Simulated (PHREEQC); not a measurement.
## Spent oxide etchant: speciation

Consider water at 25 °C with 0.00017 mol HF, 6.9e-06 mol (NH4)2SiF6 and 0.00018 mol H3AsO4 per kg of water. Closed to the air; pH follows from the charge balance.

All values are PHREEQC results (ion-association model, wateq4f.dat), not measurements.

Give the saturation index SI = log(IAP/K) of Quartz (SiO2), SiO2(a) (SiO2), Chalcedony (SiO2), before anything precipitates. Which could form?

Quartz -1.18; SiO2(a) -2.45; Chalcedony -1.61. All of them are undersaturated. (pH 3.53.)

SiF6-2 is the database's only silicon fluoride.
